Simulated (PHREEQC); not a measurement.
A made-up water analysis in mg/kgw, 25 °C, pH 7.05, pe 11.2:

```json
[
 {"constituent": "Na", "mg/kgw": "29.7"},
 {"constituent": "K", "mg/kgw": "4.5"},
 {"constituent": "Ca", "mg/kgw": "44.5"},
 {"constituent": "Mg", "mg/kgw": "19.6"},
 {"constituent": "Cl", "mg/kgw": "23"},
 {"constituent": "S(6) as SO4", "mg/kgw": "11.1"},
 {"constituent": "Alkalinity as HCO3", "mg/kgw": "260"},
 {"constituent": "Ba", "mg/kgw": "1.13"}
]
```

Valence states are taken as typed.

Model: ion-association model, wateq4f.dat, run in PHREEQC.

Precipitation was switched off in this run.

Task: What charge-balance error does the model give?

Result: charge-balance error 1.1 %.

Task: In which forms is C present?

Result: HCO3- 83 %, CO2 15 %, CaHCO3+ 0.8 %, MgHCO3+ 0.5 % of the C.

Saturation is exceeded, for instance for Barite; the values hold only as long as no solid forms.
